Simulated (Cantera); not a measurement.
# Titanium nitride, carbide and oxide coatings: Ti(OiPr)4 + NH3 + N2

Feed: 1 mol Ti(OiPr)4, 0.11 mol NH3, 54 mol N2, at 1325 K and 4.50 mbar.

Cantera equilibrium calculation (NASA polynomials, part measured and part estimated; ideal gas, pure solids and liquids). Candidate condensed phases: C, C6H6, C7H8, C8H18, H2O, Ti, TiC, TiN, TiO, TiO2, Ti2O3, Ti3O5, Ti4O7; 139 gas species. The feed counts by its element totals alone. TiN: taken at fixed stoichiometry. Equilibrium is a limit: real reactors are often held back by kinetics, nucleation or transport.

| Item | Value |
|---|---|
| x(N2) | 0.747 |
| x(H2) | 0.197 |
| x(CO) | 0.0558 |
| x(HCN) | 0.000100 |
| x(H) | 1.08e-5 |
| x(CH4) | 1.18e-6 |
| n(C(graphite)) | 7.99 mol |
| n(TiN(s)) | 1.00 mol |
| gas amount | 71.72 mol |
| log10 activity of Ti2O3(s) (absent) | -6.48 |
| log10 activity of Ti(β) (absent) | -7.14 |
| log10 activity of Ti3O5(s) (absent) | -10.59 |
